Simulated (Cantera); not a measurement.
Feed: 1 mol c-C4F8, 1.6 mol CH4, held at 2650 K and 0.000230 bar.

Method: chemical equilibrium by Gibbs-energy minimisation in Cantera with the NASA 1993 tables (ideal gas, pure condensed phases). Candidate condensed phases: C, C6H6, C7H8, C8H18; 95 gas species. The feed counts by its element totals alone. Rates play no part.

Base state: HF 0.641, F 0.243, H 0.0759, C3 0.0195, CF 0.0123, C 0.00506, C2 0.00184, H2 0.000604 (mole fractions); condensed: C(graphite).

Q: What changes in the equilibrium state with this change: pressure from 0.000230 bar to 0.0133 bar?

A: 
```json
[
 {"species": "HF", "before": "0.641", "after": "0.808"},
 {"species": "F", "before": "0.243", "after": "0.166"},
 {"species": "CF2", "before": "0.000574", "after": "0.0154"},
 {"species": "H", "before": "0.0759", "after": "0.00243"},
 {"species": "C3", "before": "0.0195", "after": "0.000336"},
 {"species": "CF", "before": "0.0123", "after": "0.00835"},
 {"species": "CF3", "before": "3.32e-8", "after": "3.52e-5"},
 {"species": "C5", "before": "0.000107", "after": "1.85e-6"},
 {"species": "C", "before": "0.00506", "after": "8.72e-5"},
 {"species": "C(graphite), mol", "before": "4.88", "after": "5.40"}
]
```

Q: What changes in the equilibrium state with this change: temperature from 2650 K to 648.15 K?

A: 
```
species             before   after
----------------  --------  ------
HF                   0.641   0.941
CF4                  <1e-9  0.0588
F                    0.243   <1e-9
H                   0.0759   <1e-9
C3                  0.0195   <1e-9
CF                  0.0123   <1e-9
C                  0.00506   <1e-9
C2                 0.00184   <1e-9
H2                0.000604   <1e-9
C(graphite), mol      4.88    5.20
```
Condensed phases not in the tables: fluorocarbon polymer. Gases not in the tables: C2F6 and larger saturated fluorocarbons.

Q: What changes in the equilibrium state with this change: c-C4F8 replaced by CHF3?

A: 
```json
[
 {"species": "H", "before": "0.0759", "after": "0.542"},
 {"species": "HF", "before": "0.641", "after": "0.378"},
 {"species": "H2", "before": "0.000604", "after": "0.0308"},
 {"species": "F", "before": "0.243", "after": "0.0201"},
 {"species": "CF", "before": "0.0123", "after": "0.00101"},
 {"species": "C3", "before": "0.0195", "after": "0.0195"},
 {"species": "CF2", "before": "0.000574", "after": "3.92e-6"},
 {"species": "C2H2 (acetylene)", "before": "1.18e-5", "after": "0.000604"},
 {"species": "C(graphite), mol", "before": "4.88", "after": "2.06"}
]
```
